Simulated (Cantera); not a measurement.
# Reactions in the system H-N-O-Zr

Source: NASA polynomial tables (part measured, part estimated), evaluated in Cantera. Values are per mole of reaction as written; species without (g) are pure solids or liquids, kept so even where they would boil at 1 bar. ZrN: taken at fixed stoichiometry.

O₂(g) + 2 ZrO₂(g) + 2 NH₃(g) ⇌ 3 H₂O₂(g) + 2 ZrN

```
T (K)  ΔH° (kJ)  ΔS° (J/K)  ΔG° (kJ)  log10 K
-----  --------  ---------  --------  -------
973      -456.6     -326.1    -139.3     7.48
1023     -455.0     -324.5    -123.1     6.28
1073     -453.3     -322.9    -106.9     5.20
1123     -451.6     -321.3     -90.8     4.22
1173     -449.9     -319.8     -74.7     3.33
1223     -448.1     -318.3     -58.8     2.51
1273     -446.3     -316.9     -42.9     1.76
1323     -444.5     -315.5     -27.1     1.07
1373     -442.7     -314.1     -11.4     0.43
1423     -440.8     -312.8       4.3    -0.16
```

4 NH₃(g) + 7 ZrO₂(g) ⇌ 7 Zr + 2 N₂O(g) + 6 H₂O₂(g)

```tsv
T (K)	ΔH° (kJ)	ΔS° (J/K)	ΔG° (kJ)	log10 K	condensed phases
973	1571.5	-503.8	2061.7	-110.68	Zr(α)
1023	1575.8	-499.6	2086.8	-106.55	Zr(α)
1073	1580.2	-495.3	2111.7	-102.80	Zr(α)
1123	1584.8	-491.1	2136.3	-99.37	Zr(α)
1173	1616.6	-463.1	2159.9	-96.18	Zr(β)
1223	1620.0	-460.3	2183.0	-93.23	Zr(β)
1273	1623.5	-457.5	2205.9	-90.51	Zr(β)
1323	1627.0	-454.8	2228.7	-87.99	Zr(β)
1373	1630.6	-452.1	2251.4	-85.65	Zr(β)
1423	1634.3	-449.5	2273.9	-83.47	Zr(β)
```
